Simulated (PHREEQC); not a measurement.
30 mol of SiO2(a) (SiO2) is brought to equilibrium with 1 kg of water, at several temperatures. No CO2 enters from the air. Names ending in (a), (am) or -a are amorphous solids. Only these solids could form: SiO2(a).

All values are PHREEQC results (Pitzer model, pitzer.dat), not measurements.

```json
[
 {"T (°C)": "0", "pH": "6.59", "dissolved Si (mol/kgw)": "0.00124", "H4SiO4 (mol/kgw)": "0.00124"},
 {"T (°C)": "6.7", "pH": "?", "dissolved Si (mol/kgw)": "0.00146", "H4SiO4 (mol/kgw)": "0.00146"},
 {"T (°C)": "13.3", "pH": "6.39", "dissolved Si (mol/kgw)": "0.00170", "H4SiO4 (mol/kgw)": "0.00170"},
 {"T (°C)": "26.7", "pH": "?", "dissolved Si (mol/kgw)": "0.00226", "H4SiO4 (mol/kgw)": "0.00226"},
 {"T (°C)": "33.3", "pH": "?", "dissolved Si (mol/kgw)": "0.00256", "H4SiO4 (mol/kgw)": "0.00256"},
 {"T (°C)": "40", "pH": "6.07", "dissolved Si (mol/kgw)": "0.00289", "H4SiO4 (mol/kgw)": "0.00289"},
 {"T (°C)": "53.3", "pH": "5.95", "dissolved Si (mol/kgw)": "0.00361", "H4SiO4 (mol/kgw)": "0.00361"},
 {"T (°C)": "60", "pH": "?", "dissolved Si (mol/kgw)": "0.00401", "H4SiO4 (mol/kgw)": "0.00401"},
 {"T (°C)": "66.7", "pH": "?", "dissolved Si (mol/kgw)": "0.00442", "H4SiO4 (mol/kgw)": "0.00442"},
 {"T (°C)": "73.3", "pH": "5.78", "dissolved Si (mol/kgw)": "0.00485", "H4SiO4 (mol/kgw)": "0.00485"},
 {"T (°C)": "80", "pH": "?", "dissolved Si (mol/kgw)": "0.00530", "H4SiO4 (mol/kgw)": "0.00530"},
 {"T (°C)": "93.3", "pH": "?", "dissolved Si (mol/kgw)": "0.00624", "H4SiO4 (mol/kgw)": "0.00624"},
 {"T (°C)": "100", "pH": "5.61", "dissolved Si (mol/kgw)": "0.00674", "H4SiO4 (mol/kgw)": "0.00674"}
]
```

**Question.** Some entries are withheld; supply them.

**Answer.** 
- 6.7, pH: 6.48
- 26.7, pH: 6.22
- 33.3, pH: 6.14
- 60, pH: 5.89
- 66.7, pH: 5.83
- 80, pH: 5.74
- 93.3, pH: 5.65

Constants without temperature data keep their 25 °C values here.
